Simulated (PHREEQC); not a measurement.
Part of a PHREEQC output (ion-association model, phreeqc.dat) (species under 1e-09 mol/kgw left out):

```
Initial solution 1.

-----------------------------Solution composition------------------------------

	Elements           Molality       Moles

	Cl                2.800e-04   2.800e-04
	F                 6.392e-02   6.392e-02
	N(-3)             1.821e-02   1.821e-02
	Si                8.900e-03   8.900e-03

----------------------------Description of solution----------------------------

                                       pH  =   2.640      Charge balance
                                       pe  =   4.000
    Specific Conductance (µS/cm,  25°C)  = 2178
                        Density (g/cm³)  =   0.99804
                               Volume (L)  =   1.00378
                        Activity of water  =   0.999
                 Ionic strength (mol/kgw)  =   2.973e-02
                       Mass of water (kg)  =   1.000e+00
                 Total alkalinity (eq/kg)  =  -4.599e-02
                       Temperature (°C)  =  25.00
                  Electrical balance (eq)  =  -3.851e-16
 Percent error, 100*(Cat-|An|)/(Cat+|An|)  =  -0.00
                               Iterations  =  13
                                  Total H  = 1.110957e+02
                                  Total O  = 5.550622e+01

----------------------------Distribution of species----------------------------

                                               Log       Log       Log    mole V
   Species          Molality    Activity  Molality  Activity     Gamma  cm³/mol

   H+              2.619e-03   2.290e-03    -2.582    -2.640    -0.058      0.00
   H2O             5.551e+01   9.993e-01     1.744    -0.000     0.000     18.07
Cl            2.800e-04
   Cl-             2.800e-04   2.370e-04    -3.553    -3.625    -0.072     18.21
F             6.392e-02
   SiF6-2          8.899e-03   4.734e-03    -2.051    -2.325    -0.274     43.10
   HF              7.696e-03   7.749e-03    -2.114    -2.111     0.003     12.50
   F-              2.672e-03   2.256e-03    -2.573    -2.647    -0.073     -1.18
   HF2-            7.889e-05   6.708e-05    -4.103    -4.173    -0.070     22.19
N(-3)         1.821e-02
   NH4+            1.821e-02   1.525e-02    -1.740    -1.817    -0.077     18.08
   NH3             3.769e-09   3.795e-09    -8.424    -8.421     0.003     24.42
Si            8.900e-03
   SiF6-2          8.899e-03   4.734e-03    -2.051    -2.325    -0.274     43.10
   H4SiO4          8.540e-07   8.599e-07    -6.069    -6.066     0.003     52.08

------------------------------Saturation indices-------------------------------

  Phase               SI** log IAP   log K(298 K,   1 atm)

  Chalcedony       -2.51     -6.06   -3.55  SiO2
  H2(g)           -13.33    -16.43   -3.10  H2
  H2O(g)           -1.50     -0.00    1.50  H2O
  NH3(g)          -10.22     -8.42    1.80  NH3
  O2(g)           -56.63    -59.52   -2.89  O2
  Quartz           -2.08     -6.06   -3.98  SiO2
  SiO2(a)          -3.35     -6.06   -2.71  SiO2

**For a gas, SI = log10(fugacity). Fugacity = pressure * phi / 1 atm.
  For ideal gases, phi = 1.
```

**Question.** What share of the F does its main species hold, and what mean charge does dissolved F carry?

**Answer.** SiF6-2 holds 84 % of the F; over all its species the charge per F is -0.32.

No solid was allowed to form. SiF6-2 is the database's only silicon fluoride. Rows of some solids may be left out of the saturation table. The pe isn't typed and stays at its default of 4, so the indices of metals, sulfur and redox gases mean little. The printed conductance leaves out ions that have no diffusion coefficient in the database.
